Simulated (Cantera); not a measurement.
Equilibrium for carbon deposition, reforming and gasification: C2H6 + O2 + N2

A closed system holds: 1 mol C2H6, 1.8 mol O2, 3 mol N2, held at 3000 K.

Equilibrium computed with Cantera from the NASA thermochemical tables; the gas is ideal and each condensed phase is pure. Candidate condensed phases: C, C6H6, C7H8, C8H18, H2O; 136 gas species. The ideal-gas law is rough above about 30 bar. Equilibrium is a limit: real reactors are often held back by kinetics, nucleation or transport.

| P (Pa) | x H | x N2 | x CO | x H2 | x H2O | x O | x OH | x CO2 |
|---|---|---|---|---|---|---|---|---|
| 10 | 0.475 | 0.238 | 0.159 | 0.000904 | 2.24e-6 | 0.126 | 0.000391 | 5.32e-5 |
| 160 | 0.454 | 0.242 | 0.162 | 0.0132 | 0.000490 | 0.117 | 0.00558 | 0.000807 |
| 2500 | 0.301 | 0.282 | 0.182 | 0.0907 | 0.0284 | 0.0635 | 0.0312 | 0.00770 |
| 40000 | 0.101 | 0.344 | 0.210 | 0.163 | 0.120 | 0.00938 | 0.0247 | 0.0210 |
| 630000 | 0.0274 | 0.367 | 0.220 | 0.189 | 0.161 | 0.000685 | 0.00773 | 0.0253 |
| 10000000 | 0.00702 | 0.373 | 0.223 | 0.198 | 0.171 | 4.38e-5 | 0.00201 | 0.0260 |
x: gas mole fraction; nothing condenses.

From 10.0 Pa to 100 bar nothing is condensed. The main C-bearing gas is CO throughout.
